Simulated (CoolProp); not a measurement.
2000 sccm (0 °C, 1 atm) of nitrogen bubbles through liquid acetone at 312.3 K and leaves saturated at a total pressure of 0.15 MPa (ideal gas phase). Each further row changes one setting.

The numbers come from the reference Helmholtz-energy equation of state, Lemmon 2006 in CoolProp. It is a short technical equation, of lower accuracy than the large ones.

| case | vapour pressure (kPa) | mole fraction of vapour | delivery (mg/min) | delivery (sccm) | change of delivery for a bath 1 K warmer (%) |
|---|---|---|---|---|---|
| as stated | 54.8 | ? | 2980 | 1150 | ? |
| bath temperature 317.3 K | 66.2 | 0.441 | ? | 1580 | ? |
| total pressure 0.3 MPa | 54.8 | 0.183 | 1160 | 447 | ? |

Q: Complete the blanks.

A: 
- as stated, mole fraction of vapour: 0.365
- as stated, change of delivery for a bath 1 K warmer (%): 6.3
- bath temperature 317.3 K, delivery (mg/min): 4090
- bath temperature 317.3 K, change of delivery for a bath 1 K warmer (%): 7.0
- total pressure 0.3 MPa, change of delivery for a bath 1 K warmer (%): 4.8
